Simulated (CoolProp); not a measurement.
CHF3 (R23) at 298.15 K and 3.78 MPa is throttled through a valve to 2.42 MPa with no heat exchange. Each further row changes one setting.

Computed with CoolProp (reference Helmholtz-energy equation of state, Penoncello 2003).

```tsv
case	temperature change (K)	final density (kg/m³)
as stated	-20.4	105
outlet pressure 0.726 MPa	-54.9	28.8
outlet pressure 3.15 MPa	-8.8	141
```
